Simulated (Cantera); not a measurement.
Input (Python, Cantera):

```python
import numpy as np
import cantera as ct

gas = ct.Solution("gri30.yaml")
gas.TPX = 1300, 500000, {'C2H4': 0.0023, 'O2': 0.0027, 'N2': 1}
inlet = ct.Reservoir(gas, clone=True)

reactor = ct.IdealGasConstPressureReactor(gas, energy="off", clone=False)
exhaust = ct.Reservoir(gas, clone=True)
tau = [0.7, 0.29, 0.12, 0.051, 0.021, 0.0088, 0.0037, 0.0015, 0.00064, 0.00027, 0.00011][0]
for a, b in ((inlet, reactor), (reactor, exhaust)):
    ct.MassFlowController(a, b, mdot=lambda t: reactor.mass / tau)
net = ct.ReactorNet([reactor])
show = ['C2H4', 'O2', 'N2O', 'HCO', 'CO2']

rows = []
print(f"{'tau/s':>10s}{'T/K':>9s}" + "".join(f"{s:>11s}" for s in show))
for tau in [0.7, 0.29, 0.12, 0.051, 0.021, 0.0088, 0.0037, 0.0015, 0.00064, 0.00027, 0.00011]:
    net.initial_time = 0.0
    net.advance(30 * tau)
    before = gas.X
    net.advance(40 * tau)
    drift = np.max(np.abs(gas.X - before) / (gas.X + 1e-9))
    rows.append([gas.T, *gas[show].X, drift])
    print(f"{tau:10.3e}{gas.T:9.1f}" + "".join(f"{x:11.3e}" for x in gas[show].X))
```

Output:

```
     tau/s      T/K       C2H4         O2        N2O        HCO        CO2
 7.000e-01   1300.0  1.325e-04  1.576e-04  4.033e-09  1.382e-10  5.305e-04
 2.900e-01   1300.0  1.819e-04  2.220e-04  5.900e-09  3.129e-10  4.658e-04
 1.200e-01   1300.0  2.504e-04  3.134e-04  8.031e-09  7.285e-10  4.050e-04
 5.100e-02   1300.0  3.415e-04  4.397e-04  1.010e-08  1.682e-09  3.468e-04
 2.100e-02   1300.0  4.697e-04  6.250e-04  1.175e-08  4.014e-09  2.836e-04
 8.800e-03   1300.0  6.365e-04  8.724e-04  1.218e-08  9.192e-09  2.179e-04
 3.700e-03   1300.0  8.488e-04  1.182e-03  1.103e-08  1.984e-08  1.528e-04
 1.500e-03   1300.0  1.117e-03  1.548e-03  8.591e-09  4.030e-08  9.341e-05
 6.400e-04   1300.0  1.400e-03  1.895e-03  5.960e-09  7.003e-08  5.126e-05
 2.700e-04   1300.0  1.690e-03  2.206e-03  3.618e-09  1.052e-07  2.345e-05
 1.100e-04   1300.0  1.962e-03  2.453e-03  1.803e-09  1.264e-07  7.786e-06
```

Detailed kinetics in Cantera: GRI-Mech 3.0 (53 species, 325 reactions). GRI-Mech 3.0 was tuned for natural gas; its chemistry of ethylene as a main component is partial and can be far from experiment.
